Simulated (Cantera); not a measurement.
A closed system holds: 1 mol C₂H₆, 0.57 mol O₂, 15 mol N₂, held at 0.320 bar.

Method: chemical equilibrium by Gibbs-energy minimisation in Cantera with the NASA 1993 tables (ideal gas, pure condensed phases). Candidate condensed phases: C, C₆H₆, C₇H₈, C₈H₁₈, H₂O; 169 gas species. Ions and electrons are included (thermal ionisation). The numbers say what is thermodynamically allowed, not how fast it happens. All values below are at 4000 K.

Base state: N₂ 0.655, H 0.248, CO 0.0508, CN 0.0193, C 0.0110, H₂ 0.00772, HCN 0.00288, N 0.00254 (mole fractions); condensed: gas only.

Task: What changes in the equilibrium state with this change: pressure from 0.320 bar to 1.00 bar?

Result: 
```
species             before     after
----------------  --------  --------
N₂                   0.655     0.668
H                    0.248     0.223
CO                  0.0508    0.0519
H₂                 0.00772    0.0196
C                   0.0110   0.00572
CN                  0.0193    0.0180
C₂H₂ (acetylene)   1.32e-5   8.90e-5
C₂N₂               4.40e-5  0.000119
HCN                0.00288   0.00755
HNC               0.000978   0.00256
C₂H               0.000207  0.000495
```

Task: What changes in the equilibrium state with this change: pressure from 0.320 bar to 1.00 mbar?

Result: 
```json
[
 {"species": "N₂", "before": "0.655", "after": "0.615"},
 {"species": "H", "before": "0.248", "after": "0.255"},
 {"species": "CO", "before": "0.0508", "after": "0.0483"},
 {"species": "N", "before": "0.00254", "after": "0.0440"},
 {"species": "C", "before": "0.0110", "after": "0.0335"},
 {"species": "CN", "before": "0.0193", "after": "0.00320"},
 {"species": "C₂H₂ (acetylene)", "before": "1.32e-5", "after": "<1e-9"},
 {"species": "C₂N₂", "before": "4.40e-5", "after": "3.77e-9"},
 {"species": "C₂H", "before": "0.000207", "after": "1.95e-8"}
]
```

Task: What changes in the equilibrium state with this change: pressure from 0.320 bar to 43.0 mbar?

Result: 
| species | before | after |
|---|---|---|
| N₂ | 0.655 | 0.645 |
| H | 0.248 | 0.260 |
| CO | 0.0508 | 0.0499 |
| C | 0.0110 | 0.0219 |
| CN | 0.0193 | 0.0140 |
| C₂H₂ (acetylene) | 1.32e-5 | 1.40e-7 |
| C₂N₂ | 4.40e-5 | 3.10e-6 |
| C₂H | 0.000207 | 1.56e-5 |
